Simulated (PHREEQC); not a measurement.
Part of a PHREEQC output (ion-association model, phreeqc.dat) (species under 1e-09 mol/kgw left out):

```
Initial solution 1.

-----------------------------Solution composition------------------------------

	Elements           Molality       Moles

	F                 9.100e-03   9.100e-03
	N(-3)             1.480e-03   1.480e-03
	Na                1.600e-04   1.600e-04
	S(6)              2.300e-04   2.300e-04
	Si                7.400e-04   7.400e-04

----------------------------Description of solution----------------------------

                                       pH  =   2.793      Charge balance
                                       pe  =   4.000
    Specific Conductance (µS/cm,  25°C)  = 789
                        Density (g/cm³)  =   0.99719
                               Volume (L)  =   1.00307
                        Activity of water  =   1.000
                 Ionic strength (mol/kgw)  =   4.285e-03
                       Mass of water (kg)  =   1.000e+00
                 Total alkalinity (eq/kg)  =  -7.920e-03
                       Temperature (°C)  =  25.00
                  Electrical balance (eq)  =  -2.472e-17
 Percent error, 100*(Cat-|An|)/(Cat+|An|)  =  -0.00
                               Iterations  =  18
                                  Total H  = 1.110234e+02
                                  Total O  = 5.550717e+01

----------------------------Distribution of species----------------------------

                                               Log       Log       Log    mole V
   Species          Molality    Activity  Molality  Activity     Gamma  cm³/mol

   H+              1.716e-03   1.609e-03    -2.765    -2.793    -0.028      0.00
   H2O             5.551e+01   9.998e-01     1.744    -0.000     0.000     18.07
F             9.100e-03
   HF              3.237e-03   3.241e-03    -2.490    -2.489     0.000     12.50
   F-              1.442e-03   1.343e-03    -2.841    -2.872    -0.031     -1.28
   SiF6-2          7.307e-04   5.536e-04    -3.136    -3.257    -0.121     42.70
   HF2-            1.792e-05   1.670e-05    -4.747    -4.777    -0.031     22.09
   NaF             1.150e-07   1.151e-07    -6.939    -6.939     0.000      7.26
N(-3)         1.480e-03
   NH4+            1.477e-03   1.373e-03    -2.831    -2.862    -0.032     17.99
   NH4SO4-         2.895e-06   2.698e-06    -5.538    -5.569    -0.031     37.65
Na            1.600e-04
   Na+             1.598e-04   1.490e-04    -3.797    -3.827    -0.030     -1.43
   NaSO4-          1.220e-07   1.139e-07    -6.914    -6.944    -0.030     14.02
   NaF             1.150e-07   1.151e-07    -6.939    -6.939     0.000      7.26
S(6)          2.300e-04
   SO4-2           2.014e-04   1.525e-04    -3.696    -3.817    -0.121     14.64
   HSO4-           2.560e-05   2.386e-05    -4.592    -4.622    -0.031     40.31
   NH4SO4-         2.895e-06   2.698e-06    -5.538    -5.569    -0.031     37.65
   NaSO4-          1.220e-07   1.139e-07    -6.914    -6.944    -0.030     14.02
Si            7.400e-04
   SiF6-2          7.307e-04   5.536e-04    -3.136    -3.257    -0.121     42.70
   H4SiO4          9.289e-06   9.298e-06    -5.032    -5.032     0.000     52.08

------------------------------Saturation indices-------------------------------

  Phase               SI** log IAP   log K(298 K,   1 atm)

  Chalcedony       -1.48     -5.03   -3.55  SiO2
  H2(g)           -13.64    -16.74   -3.10  H2
  H2O(g)           -1.50     -0.00    1.50  H2O
  NH3(g)          -11.11     -9.31    1.80  NH3
  O2(g)           -56.01    -58.91   -2.89  O2
  Quartz           -1.05     -5.03   -3.98  SiO2
  SiO2(a)          -2.32     -5.03   -2.71  SiO2

**For a gas, SI = log10(fugacity). Fugacity = pressure * phi / 1 atm.
  For ideal gases, phi = 1.
```

Task: What share of the Si does its main species hold, and what mean charge does dissolved Si carry?

Result: SiF6-2 holds 99 % of the Si; over all its species the charge per Si is -1.97.

Precipitation was switched off in this run. SiF6-2 is the database's only silicon fluoride. Rows of some solids may be left out of the saturation table. The pe isn't typed and stays at its default of 4, so the indices of metals, sulfur and redox gases mean little. The printed conductance leaves out ions that have no diffusion coefficient in the database.
